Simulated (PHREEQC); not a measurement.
Part of a PHREEQC output (ion-association model, wateq4f.dat) (species under 1e-09 mol/kgw left out):

```
Initial solution 1.

-----------------------------Solution composition------------------------------

	Elements           Molality       Moles

	C(4)              1.200e-01   1.200e-01
	F                 8.500e-05   8.500e-05
	K                 1.200e-01   1.200e-01
	Na                8.500e-05   8.500e-05

----------------------------Description of solution----------------------------

                                       pH  =   7.986      Charge balance
                                       pe  =   4.000
                        Activity of water  =   0.996
                 Ionic strength (mol/kgw)  =   1.220e-01
                       Mass of water (kg)  =   1.000e+00
                 Total alkalinity (eq/kg)  =   1.200e-01
                       Total CO2 (mol/kg)  =   1.200e-01
                       Temperature (°C)  =  85.00
                  Electrical balance (eq)  =   1.279e-12
 Percent error, 100*(Cat-|An|)/(Cat+|An|)  =   0.00
                               Iterations  =   6
                                  Total H  = 1.111285e+02
                                  Total O  = 5.586425e+01

----------------------------Distribution of species----------------------------

                                               Log       Log       Log    mole V
   Species          Molality    Activity  Molality  Activity     Gamma  cm³/mol

   OH-             4.053e-05   2.918e-05    -4.392    -4.535    -0.143     (0)
   H+              1.294e-08   1.033e-08    -7.888    -7.986    -0.098      0.00
   H2O             5.551e+01   9.959e-01     1.744    -0.002     0.000     18.60
C(4)          1.200e-01
   HCO3-           1.160e-01   8.738e-02    -0.935    -1.059    -0.123     (0)
   CO2             2.005e-03   2.062e-03    -2.698    -2.686     0.012     (0)
   CO3-2           1.954e-03   6.286e-04    -2.709    -3.202    -0.493     (0)
   NaCO3-          1.036e-05   7.806e-06    -4.984    -5.108    -0.123     (0)
   NaHCO3          2.565e-06   2.638e-06    -5.591    -5.579     0.012     (0)
F             8.500e-05
   F-              8.500e-05   6.119e-05    -4.071    -4.213    -0.143     (0)
   HF              3.036e-09   3.122e-09    -8.518    -8.506     0.012     (0)
   NaF             1.838e-09   1.890e-09    -8.736    -8.723     0.012     (0)
K             1.200e-01
   K+              1.200e-01   8.675e-02    -0.921    -1.062    -0.141     (0)
Na            8.500e-05
   Na+             7.207e-05   5.369e-05    -4.142    -4.270    -0.128     (0)
   NaCO3-          1.036e-05   7.806e-06    -4.984    -5.108    -0.123     (0)
   NaHCO3          2.565e-06   2.638e-06    -5.591    -5.579     0.012     (0)
   NaF             1.838e-09   1.890e-09    -8.736    -8.723     0.012     (0)

------------------------------Saturation indices-------------------------------

  Phase               SI** log IAP   log K(358 K,   1 atm)

  CO2(g)           -0.76     -2.69   -1.92  CO2
  H2(g)           -23.97    -27.34   -3.37  H2
  H2O(g)           -0.22     -0.00    0.22  H2O
  Nahcolite        -5.24     -5.33   -0.09  NaHCO3
  Natron          -12.38    -11.76    0.62  Na2CO3:10H2O
  O2(g)           -18.48    -21.59   -3.11  O2
  Thermonatrite   -11.52    -11.74   -0.22  Na2CO3:H2O
  Trona           -14.07    -17.07   -3.01  NaHCO3:Na2CO3:2H2O

**For a gas, SI = log10(fugacity). Fugacity = pressure * phi / 1 atm.
  For ideal gases, phi = 1.
```

**Question.** What share of the C does its main species hold, and what mean charge does dissolved C carry?

**Answer.** HCO3- holds 97 % of the C; over all its species the charge per C is -1.00.

Precipitation was switched off in this run. Complexes and solids missing from the database can't appear. Away from 25 °C the constants follow the database's enthalpies or fits; those with neither stay at their 25 °C values. Rows of some solids may be left out of the saturation table. The pe isn't typed and stays at its default of 4, so the indices of metals, sulfur and redox gases mean little. Solids whose constants lack an enthalpy keep their 25 °C log K in the table.
